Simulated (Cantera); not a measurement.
Cantera run, input and output.

```python
import numpy as np
import cantera as ct

gas = ct.Solution("gri30.yaml")
gas.TPX = 773, 100000, {'C2H6': 1, 'O2': 2.33, 'N2': 8.77}
inlet = ct.Reservoir(gas, clone=True)
gas.equilibrate("HP")  # start burning
reactor = ct.IdealGasConstPressureReactor(gas, energy="on", clone=False)
exhaust = ct.Reservoir(gas, clone=True)
tau = [0.067, 0.035, 0.019, 0.01, 0.0053, 0.0028, 0.0015, 0.00079, 0.00042, 0.00022, 0.00012, 6.3e-05, 3.4e-05][0]
for a, b in ((inlet, reactor), (reactor, exhaust)):
    ct.MassFlowController(a, b, mdot=lambda t: reactor.mass / tau)
net = ct.ReactorNet([reactor])
show = ['C2H6', 'O2', 'H2O', 'O', 'H', 'C2H', 'N2O']

rows = []
print(f"{'tau/s':>10s}{'T/K':>9s}" + "".join(f"{s:>11s}" for s in show))
for tau in [0.067, 0.035, 0.019, 0.01, 0.0053, 0.0028, 0.0015, 0.00079, 0.00042, 0.00022, 0.00012, 6.3e-05, 3.4e-05]:
    net.initial_time = 0.0
    net.advance(30 * tau)
    before = gas.X
    net.advance(40 * tau)
    drift = np.max(np.abs(gas.X - before) / (gas.X + 1e-9))
    rows.append([gas.T, *gas[show].X, drift])
    print(f"{tau:10.3e}{gas.T:9.1f}" + "".join(f"{x:11.3e}" for x in gas[show].X))
```

Result:

```
     tau/s      T/K       C2H6         O2        H2O          O          H        C2H        N2O
 6.700e-02   2284.1  3.573e-07  8.846e-05  1.488e-01  5.642e-05  3.888e-03  2.968e-08  1.686e-08
 3.500e-02   2277.8  6.497e-07  1.299e-04  1.484e-01  7.626e-05  4.529e-03  5.067e-08  2.163e-08
 1.900e-02   2270.6  1.133e-06  1.888e-04  1.479e-01  1.024e-04  5.256e-03  8.211e-08  2.769e-08
 1.000e-02   2262.1  2.027e-06  2.810e-04  1.473e-01  1.378e-04  6.107e-03  1.350e-07  3.636e-08
 5.300e-03   2252.9  3.619e-06  4.187e-04  1.467e-01  1.791e-04  6.962e-03  2.215e-07  4.850e-08
 2.800e-03   2243.4  6.552e-06  6.341e-04  1.462e-01  2.231e-04  7.740e-03  3.717e-07  6.637e-08
 1.500e-03   2233.9  1.190e-05  9.769e-04  1.457e-01  2.642e-04  8.337e-03  6.350e-07  9.180e-08
 7.900e-04   2222.9  2.247e-05  1.584e-03  1.454e-01  3.022e-04  8.717e-03  1.134e-06  1.262e-07
 4.200e-04   2208.2  4.330e-05  2.669e-03  1.451e-01  3.379e-04  8.832e-03  2.032e-06  1.573e-07
 2.200e-04   2183.6  8.882e-05  4.787e-03  1.446e-01  3.772e-04  8.636e-03  3.583e-06  1.551e-07
 1.200e-04   2139.1  1.918e-04  8.900e-03  1.433e-01  4.119e-04  7.954e-03  5.601e-06  1.023e-07
 6.300e-05    773.0  8.264e-02  1.926e-01 -1.088e-15  7.847e-21  8.760e-20 -9.812e-38 -2.744e-22
 3.400e-05    773.0  8.264e-02  1.926e-01  9.118e-18  4.708e-21  7.992e-20 -2.980e-40  1.472e-24
```

Model: GRI-Mech 3.0 (53 species, 325 reactions), integrated in Cantera.
